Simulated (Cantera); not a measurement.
**Adiabatic ignition**

An adiabatic, constant-volume homogeneous reactor starts with 2.55 % C₂H₄, 10.3 % O₂, 87.1 % N₂, equivalence ratio 0.74, at 1150 K and 9.80 bar.

Model: GRI-Mech 3.0 (53 species, 325 reactions), integrated in Cantera. GRI-Mech 3.0 was tuned for natural gas; its chemistry of ethylene as a main component is partial and can be far from experiment.

| t (s) | T (K) | P (bar) | x C₂H₄ | x O₂ | x CH₄ | x C₂H₆ | x CO | x CO₂ |
|---|---|---|---|---|---|---|---|---|
| 1.00e-6 | 1150 | 9.80 | 0.0255 | 0.103 | <1e-12 | <1e-12 | <1e-12 | <1e-12 |
| 2.70e-6 | 1150 | 9.80 | 0.0255 | 0.103 | <1e-12 | <1e-12 | <1e-12 | <1e-12 |
| 7.28e-6 | 1150 | 9.80 | 0.0255 | 0.103 | <1e-12 | <1e-12 | <1e-12 | <1e-12 |
| 1.96e-5 | 1150 | 9.80 | 0.0255 | 0.103 | <1e-12 | <1e-12 | 1.98e-12 | <1e-12 |
| 5.29e-5 | 1150 | 9.80 | 0.0255 | 0.103 | <1e-12 | <1e-12 | 6.58e-12 | <1e-12 |
| 0.000143 | 1150 | 9.80 | 0.0255 | 0.103 | 4.89e-12 | <1e-12 | 2.51e-11 | <1e-12 |
| 0.000385 | 1150 | 9.80 | 0.0255 | 0.103 | 3.04e-11 | <1e-12 | 1.14e-10 | <1e-12 |
| 0.00104 | 1150 | 9.80 | 0.0255 | 0.103 | 2.18e-10 | <1e-12 | 7.21e-10 | <1e-12 |
| 0.00280 | 1150 | 9.80 | 0.0255 | 0.103 | 5.52e-9 | <1e-12 | 1.77e-8 | 1.31e-12 |
| 0.00756 | 2299 | 19.6 | <1e-12 | 0.0265 | <1e-12 | <1e-12 | 0.000808 | 0.0502 |
| 0.0204 | 2292 | 19.5 | <1e-12 | 0.0253 | <1e-12 | <1e-12 | 0.000794 | 0.0502 |
| 0.0550 | 2286 | 19.5 | <1e-12 | 0.0243 | <1e-12 | <1e-12 | 0.000783 | 0.0503 |
| 0.148 | 2285 | 19.5 | <1e-12 | 0.0241 | <1e-12 | <1e-12 | 0.000781 | 0.0503 |
| 0.400 | 2285 | 19.5 | <1e-12 | 0.0241 | <1e-12 | <1e-12 | 0.000781 | 0.0503 |
x: mole fraction; the columns are a selection and need not sum to one.

```json
{
 "time_of_steepest_temperature_rise": "5.07 ms",
 "temperature at 0.400 s": "2285 K",
 "equilibrium_temperature": "2285 K",
 "x(C₂H₄) at 0.400 s": "<1e-12 (gas-phase equilibrium <1e-12)",
 "x(O₂) at 0.400 s": "0.0241 (gas-phase equilibrium 0.0241)",
 "x(CH₄) at 0.400 s": "<1e-12 (gas-phase equilibrium <1e-12)"
}
```
